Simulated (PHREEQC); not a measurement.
PHREEQC input (ion-association model, wateq4f.dat):

```
SOLUTION_SPECIES
  PO4-3 + 3H+ = H3PO4  # constants of phreeqc.dat
    -log_k 21.721
    -delta_h -10.1 kJ
SOLUTION 1
  temp 50
  units mol/kgw
  pH 7 charge
  P 0.11
  Na 0.110048
END
```

Output (species under 1e-12 mol/kgw left out):

```
Initial solution 1.

-----------------------------Solution composition------------------------------

	Elements           Molality       Moles

	Na                1.100e-01   1.100e-01
	P                 1.100e-01   1.100e-01

----------------------------Description of solution----------------------------

                                       pH  =   4.504      Charge balance
                                       pe  =   4.000
                        Activity of water  =   0.996
                 Ionic strength (mol/kgw)  =   1.106e-01
                       Mass of water (kg)  =   1.000e+00
                 Total alkalinity (eq/kg)  =   4.800e-05
                       Temperature (°C)  =  50.00
                  Electrical balance (eq)  =   4.443e-10
 Percent error, 100*(Cat-|An|)/(Cat+|An|)  =   0.00
                               Iterations  =   9
                                  Total H  = 1.112324e+02
                                  Total O  = 5.594622e+01

----------------------------Distribution of species----------------------------

                                               Log       Log       Log    mole V
   Species          Molality    Activity  Molality  Activity     Gamma  cm³/mol

   H+              3.848e-05   3.134e-05    -4.415    -4.504    -0.089      0.00
   OH-             2.266e-09   1.687e-09    -8.645    -8.773    -0.128     (0)
   H2O             5.551e+01   9.963e-01     1.744    -0.002     0.000     18.23
Na            1.100e-01
   Na+             1.100e-01   8.443e-02    -0.959    -1.074    -0.115     (0)
   NaHPO4-         4.042e-05   3.128e-05    -4.393    -4.505    -0.111     (0)
P             1.100e-01
   H2PO4-          1.089e-01   8.429e-02    -0.963    -1.074    -0.111     (0)
   HPO4-2          5.453e-04   1.900e-04    -3.263    -3.721    -0.458     (0)
   H3PO4           4.992e-04   5.121e-04    -3.302    -3.291     0.011     (0)
   NaHPO4-         4.042e-05   3.128e-05    -4.393    -4.505    -0.111     (0)
   PO4-3           4.645e-11   4.333e-12   -10.333   -11.363    -1.030     (0)

------------------------------Saturation indices-------------------------------

  Phase               SI** log IAP   log K(323 K,   1 atm)

  H2(g)           -17.01    -20.26   -3.25  H2
  H2O(g)           -0.91     -0.00    0.91  H2O
  O2(g)           -41.39    -44.42   -3.03  O2

**For a gas, SI = log10(fugacity). Fugacity = pressure * phi / 1 atm.
  For ideal gases, phi = 1.
```

No solid was allowed to form. H3PO4, which wateq4f.dat lacks, is added to it with the constant of phreeqc.dat. At this temperature some constants are extrapolated from 25 °C, and those without enthalpy data are left unchanged. Rows of some solids may be left out of the saturation table. The pe isn't typed and stays at its default of 4, so the indices of metals, sulfur and redox gases mean little. Solids whose constants lack an enthalpy keep their 25 °C log K in the table.
